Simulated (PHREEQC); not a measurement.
PHREEQC input (ion-association model, wateq4f.dat):

```
SOLUTION 1
  temp 77
  units mmol/kgw
  pH 7 charge
  Si 0.3
  F 1.8
  Na 0.6
END
```

Output:

```
Initial solution 1.

-----------------------------Solution composition------------------------------

	Elements           Molality       Moles

	F                 1.800e-03   1.800e-03
	Na                6.000e-04   6.000e-04
	Si                3.000e-04   3.000e-04

----------------------------Description of solution----------------------------

                                       pH  =   3.578      Charge balance
                                       pe  =   4.000
                        Activity of water  =   1.000
                 Ionic strength (mol/kgw)  =   8.734e-04
                       Mass of water (kg)  =   1.000e+00
                 Total alkalinity (eq/kg)  =  -1.200e-03
                       Temperature (°C)  =  77.00
                  Electrical balance (eq)  =   3.963e-15
 Percent error, 100*(Cat-|An|)/(Cat+|An|)  =   0.00
                               Iterations  =   8
                                  Total H  = 1.110148e+02
                                  Total O  = 5.550742e+01

----------------------------Distribution of species----------------------------

                                               Log       Log       Log    mole V
   Species          Molality    Activity  Molality  Activity     Gamma  cm³/mol

   H+              2.736e-04   2.641e-04    -3.563    -3.578    -0.015      0.00
   OH-             8.401e-10   8.093e-10    -9.076    -9.092    -0.016     (0)
   H2O             5.551e+01   9.999e-01     1.744    -0.000     0.000     18.50
F             1.800e-03
   HF              9.223e-04   9.224e-04    -3.035    -3.035     0.000     (0)
   F-              8.699e-04   8.380e-04    -3.061    -3.077    -0.016     (0)
   HF2-            3.466e-06   3.339e-06    -5.460    -5.476    -0.016     (0)
   H2F2            2.871e-07   2.872e-07    -6.542    -6.542     0.000     (0)
   NaF             2.787e-07   2.787e-07    -6.555    -6.555     0.000     (0)
   SiF6-2          1.507e-08   1.301e-08    -7.822    -7.886    -0.064     (0)
H(0)          6.355e-19
   H2              3.177e-19   3.178e-19   -18.498   -18.498     0.000     (0)
Na            6.000e-04
   Na+             5.997e-04   5.780e-04    -3.222    -3.238    -0.016     (0)
   NaF             2.787e-07   2.787e-07    -6.555    -6.555     0.000     (0)
O(0)          0.000e+00
   O2              0.000e+00   0.000e+00   -41.095   -41.095     0.000     (0)
Si            3.000e-04
   H4SiO4          3.000e-04   3.000e-04    -3.523    -3.523     0.000     (0)
   SiF6-2          1.507e-08   1.301e-08    -7.822    -7.886    -0.064     (0)
   H3SiO4-         6.539e-10   6.300e-10    -9.185    -9.201    -0.016     (0)
   H2SiO4-2        2.272e-18   1.963e-18   -17.644   -17.707    -0.064     (0)

------------------------------Saturation indices-------------------------------

  Phase               SI** log IAP   log K(350 K,   1 atm)

  Chalcedony       -0.49     -3.52   -3.04  SiO2
  Cristobalite     -0.53     -3.52   -2.99  SiO2
  H2(g)           -15.16    -18.50   -3.34  H2
  H2O(g)           -0.36     -0.00    0.36  H2O
  O2(g)           -37.99    -41.09   -3.10  O2
  Quartz           -0.19     -3.52   -3.33  SiO2
  Silicagel        -0.99     -3.52   -2.53  SiO2
  SiO2(a)          -1.18     -3.52   -2.35  SiO2

**For a gas, SI = log10(fugacity). Fugacity = pressure * phi / 1 atm.
  For ideal gases, phi = 1.
```

This is a speciation only: nothing precipitates in the calculation. Complexes and solids missing from the database can't appear. Away from 25 °C the constants follow the database's enthalpies or fits; those with neither stay at their 25 °C values. SiF6-2 is the database's only silicon fluoride. Rows of some solids may be left out of the saturation table. The pe isn't typed and stays at its default of 4, so the indices of metals, sulfur and redox gases mean little. Solids whose constants lack an enthalpy keep their 25 °C log K in the table.
